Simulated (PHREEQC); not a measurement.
PHREEQC input (ion-association model, wateq4f.dat):

```
SOLUTION 1
  temp 25
  units mol/kgw
  pH 7 charge
  N(5) 0.5624
  K 0.0024
  C(4) 1 CO2(g) -1
END
```

Output (species under 1e-08 mol/kgw left out):

```
Initial solution 1.

-----------------------------Solution composition------------------------------

	Elements           Molality       Moles

	C(4)              2.991e-03   2.991e-03  Equilibrium with CO2(g)
	K                 2.400e-03   2.400e-03
	N(5)              5.624e-01   5.624e-01

----------------------------Description of solution----------------------------

                                       pH  =   0.371      Charge balance
                                       pe  =   4.000
                        Activity of water  =   0.981
                 Ionic strength (mol/kgw)  =   5.624e-01
                       Mass of water (kg)  =   1.000e+00
                 Total alkalinity (eq/kg)  =  -5.600e-01
                       Total CO2 (mol/kg)  =   2.991e-03
                       Temperature (°C)  =  25.00
                  Electrical balance (eq)  =  -1.224e-13
 Percent error, 100*(Cat-|An|)/(Cat+|An|)  =  -0.00
                               Iterations  =  12
                                  Total H  = 1.115724e+02
                                  Total O  = 5.719940e+01

----------------------------Distribution of species----------------------------

                                               Log       Log       Log    mole V
   Species          Molality    Activity  Molality  Activity     Gamma  cm³/mol

   H+              5.600e-01   4.259e-01    -0.252    -0.371    -0.119      0.00
   H2O             5.551e+01   9.808e-01     1.744    -0.008     0.000     18.07
C(4)          2.991e-03
   CO2             2.991e-03   3.405e-03    -2.524    -2.468     0.056     (0)
K             2.400e-03
   K+              2.400e-03   1.525e-03    -2.620    -2.817    -0.197     (0)
N(5)          5.624e-01
   NO3-            5.624e-01   3.389e-01    -0.250    -0.470    -0.220     (0)

------------------------------Saturation indices-------------------------------

  Phase               SI** log IAP   log K(298 K,   1 atm)

  CO2(g)           -1.00     -2.47   -1.47  CO2
  H2(g)            -8.74    -11.89   -3.15  H2
  H2O(g)           -1.52     -0.01    1.51  H2O
  O2(g)           -65.72    -68.61   -2.89  O2

**For a gas, SI = log10(fugacity). Fugacity = pressure * phi / 1 atm.
  For ideal gases, phi = 1.
```

This is a speciation only: nothing precipitates in the calculation. Species that the database lacks are ignored. Rows of some solids may be left out of the saturation table. The pe isn't typed and stays at its default of 4, so the indices of metals, sulfur and redox gases mean little.
